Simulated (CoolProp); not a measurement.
The fluid at 298.15 K and 1.59 MPa is throttled through a valve to 0.191 MPa with no heat exchange. The same conditions are run with several fluids, on thermodynamics alone (safety and materials aside).

The numbers come from the reference Helmholtz-energy equation of state of each fluid (nitrogen: Span 2000; C2F6 (R116): Lemmon 2006; CF4 (R14): Platzer 1990; CH3F (R41): Lemmon 2006; CHF3 (R23): Penoncello 2003) in CoolProp. The equations of Platzer and Polt are older, rougher fits.

### Question
Rank nitrogen, C2F6 (R116), CF4 (R14), CH3F (R41), CHF3 (R23) by temperature change (K), highest first.

### Answer
nitrogen (-3.0), CF4 (R14) (-7.9), C2F6 (R116) (-14.1), CHF3 (R23) (-20.1), CH3F (R41) (-28.2)

```json
[
 {"fluid": "nitrogen", "final density (kg/m³)": "2.18"},
 {"fluid": "C2F6 (R116)", "final density (kg/m³)": "11.4"},
 {"fluid": "CF4 (R14)", "final density (kg/m³)": "7.02"},
 {"fluid": "CH3F (R41)", "final density (kg/m³)": "2.96"},
 {"fluid": "CHF3 (R23)", "final density (kg/m³)": "5.89"}
]
```
